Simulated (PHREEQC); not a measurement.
# Reverse-osmosis reject: an equilibrium model

Synthetic water in mg/L, 20 °C, pH 7.48, pe 8.4: Na 167; K 106; Ca 144; Mg 70.3; Cl 218; S(6) as SO4 553; Alkalinity as HCO3 620; Ni 5.38; Cd 0.353; Ba 2.75; Sr 23.4.

Valence states are taken as typed.

Equilibrium calculation in PHREEQC: ion-association model, wateq4f.dat.

This is a speciation only: nothing precipitates in the calculation.

Question: Estimate the ionic strength, charge-balance error.

Answer: ionic strength 0.0322 mol/kgw; charge-balance error -9.1 %.

Question: In which forms is Mg present?

Answer: Mg+2 76 %, MgSO4 19 %, MgHCO3+ 4.5 % of the Mg.

The solution is supersaturated, for example in Barite, Otavite, so a real one may precipitate; this is no full list. Complexes and solids missing from the database can't appear. The database's nickel carbonate constants are estimates that later reviews lower a good deal.
